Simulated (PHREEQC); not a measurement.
Dissolve 0.0011 mol NaH2PO4 and 0.00045 mol H4SiO4 per kg of water at 25 °C. Closed to the air; pH follows from the charge balance.

The numbers come from PHREEQC with the ion-association model, wateq4f.dat.

Task: Give the saturation index SI = log(IAP/K) of SiO2(a) (SiO2), Quartz (SiO2), Chalcedony (SiO2), before anything precipitates. Which could form?

Result: SiO2(a) -0.63; Quartz +0.63; Chalcedony +0.20. Supersaturated: Quartz, Chalcedony. (pH 5.10.)

H3PO4, which wateq4f.dat lacks, is added to it with the constant of phreeqc.dat.

A positive SI says that a solid can form, not how fast.
